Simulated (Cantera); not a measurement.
An adiabatic, constant-volume homogeneous reactor starts with 3.85 % C₂H₄, 11.5 % O₂, 84.6 % N₂, equivalence ratio 1.0, at 975 K and 18.0 bar.

Computed with Cantera and GRI-Mech 3.0 (53 species, 325 reactions). GRI-Mech 3.0 was tuned for natural gas; its chemistry of ethylene as a main component is partial and can be far from experiment. The pressure lies above the range GRI-Mech 3.0 was tuned for (to about 10 atm). Below about 1000 K GRI-Mech 3.0 lacks low-temperature oxidation paths.

Q: Predict: time of steepest temperature rise; temperature at 0.600 s; equilibrium temperature; x(O₂) at 0.600 s; x(H₂O) at 0.600 s; x(H₂) at 0.600 s; x(O) at 0.600 s; x(OH) at 0.600 s.

A: 
* **time of steepest temperature rise**: 0.155 s
* **temperature at 0.600 s**: 2563 K
* **equilibrium temperature**: 2563 K
* **x(O₂) at 0.600 s**: 0.00312 (gas-phase equilibrium 0.00312)
* **x(H₂O) at 0.600 s**: 0.0738 (gas-phase equilibrium 0.0738)
* **x(H₂) at 0.600 s**: 0.00155 (gas-phase equilibrium 0.00155)
* **x(O) at 0.600 s**: 0.000160 (gas-phase equilibrium 0.000160)
* **x(OH) at 0.600 s**: 0.00201 (gas-phase equilibrium 0.00201)
